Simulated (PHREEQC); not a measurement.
Predominance of Fe at 25 °C: total Fe 1e-06 mol/kgw, in an inert sodium salt; pH is set by adding NaOH or an inert acid, and the ionic strength runs from 0.10 to 0.63 mol/kgw over the map. No CO2 enters from the air. The second axis is log10 of total S(6) in mol/kgw; Fe is present as Fe(3), under 0.21 atm of O2. Only these solids could form: Hematite, Jarosite-Na.  Each point names the form that holds most of the Fe.

Computed with PHREEQC (ion-association model, wateq4f.dat).

```
log total S(6) | pH from 1 to 9 in steps of 0.67
  -0.9 | 3 3 1 1 1 1 1 1 1 1 1 1 1
 -1.32 | 3 3 1 1 1 1 1 1 1 1 1 1 1
 -1.73 | 3 3 1 1 1 1 1 1 1 1 1 1 1
 -2.15 | 2 3 1 1 1 1 1 1 1 1 1 1 1
 -2.57 | 2 2 1 1 1 1 1 1 1 1 1 1 1
 -2.98 | 2 2 1 1 1 1 1 1 1 1 1 1 1
  -3.4 | 2 2 1 1 1 1 1 1 1 1 1 1 1
 -3.82 | 2 2 1 1 1 1 1 1 1 1 1 1 1
 -4.23 | 2 2 1 1 1 1 1 1 1 1 1 1 1
 -4.65 | 2 2 1 1 1 1 1 1 1 1 1 1 1
 -5.07 | 2 2 1 1 1 1 1 1 1 1 1 1 1
 -5.48 | 2 2 1 1 1 1 1 1 1 1 1 1 1
  -5.9 | 2 2 1 1 1 1 1 1 1 1 1 1 1
```

Key: 1 = Hematite (solid), 2 = Fe+3, 3 = FeSO4+.

Phases and species missing from the database can't appear, and slow reactions may keep a real system off this map.
